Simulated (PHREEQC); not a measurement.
Hard or scaling water (model solution)

Consider water at 20 °C with 0.22 mol/kgw MgCl2, 0.0035 mol/kgw Na2CO3 and 0.0083 mol/kgw NaCl. Closed to the air; pH follows from the charge balance.

Equilibrium calculation in PHREEQC: Pitzer model, pitzer.dat.

```yaml
pH: 9.69
ionic_strength: 0.669 mol/kgw
activity_of_water: 0.989
specific_conductance: 30800 µS/cm
density: 1.016 g/cm³
osmotic_coefficient: 0.881
total_alkalinity: 7.00 meq/kg
```

```
species  molality  activity   log γ
-------  --------  --------  ------
Cl-         0.448     0.282  -0.202
Mg+2        0.218    0.0625  -0.542
Na+        0.0153    0.0114  -0.128
MgCO3     0.00207   0.00207   0.000
CO3-2     0.00104   4.20e-5  -1.392
HCO3-    0.000390  0.000210  -0.270
```

This is a speciation only: nothing precipitates in the calculation. Examples of supersaturated solids here: Brucite, Magnesite (slow to form). Others may be too. Species that the database lacks are ignored.
